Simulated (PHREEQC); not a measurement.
Consider water at 20 °C with 0.003 mol/kgw NH4HF2, 0.00015 mol/kgw (NH4)2SiF6 and 0.00066 mol/kgw H3AsO4. Closed to the air; pH follows from the charge balance.

Model: ion-association model, wateq4f.dat, run in PHREEQC.

Each row changes one thing in this solution. Precipitation was switched off in this run.

| case | pH | ionic strength (mol/kgw) | F- (mol/kgw) | HF (mol/kgw) | HF2- (mol/kgw) | H2F2 (mol/kgw) |
|---|---|---|---|---|---|---|
| as made | 3.16 | 0.00419 | 0.00312 | 0.00277 | 3.18e-5 | 2.39e-5 |
| H3AsO4 left out | 3.28 | 0.00401 | 0.00353 | 0.00238 | 3.09e-5 | 1.76e-5 |
| NH4HF2 replaced by LiF at the same molality | 3.70 | 0.00359 | 0.00270 | 0.000685 | 6.81e-6 | 1.46e-6 |
| H3AsO4 replaced by Na2HAsO4 at the same molality | 3.44 | 0.00515 | 0.00406 | 0.00187 | 2.79e-5 | 1.09e-5 |
| temperature from 20 to 60 °C | 3.38 | 0.00383 | 0.00293 | 0.00334 | 4.31e-5 | 7.61e-6 |
| 0.00047 mol/kgw Li2CO3 added | 3.35 | 0.00487 | 0.00378 | 0.00214 | 2.98e-5 | 1.43e-5 |
| (NH4)2SiF6 left out | 3.16 | 0.00374 | 0.00312 | 0.00277 | 3.18e-5 | 2.39e-5 |
| diluted 5-fold with water | 3.43 | 0.00105 | 0.000919 | 0.000452 | 1.53e-6 | 6.38e-7 |
| NH4HF2 from 0.003 to 0.0003 mol/kgw | 3.15 | 0.00136 | 0.000732 | 0.000688 | 1.85e-6 | 1.47e-6 |

Some of these states are supersaturated (in Quartz (slow to form), for instance). Away from 25 °C the constants follow the database's enthalpies or fits; those with neither stay at their 25 °C values. SiF6-2 is the database's only silicon fluoride.
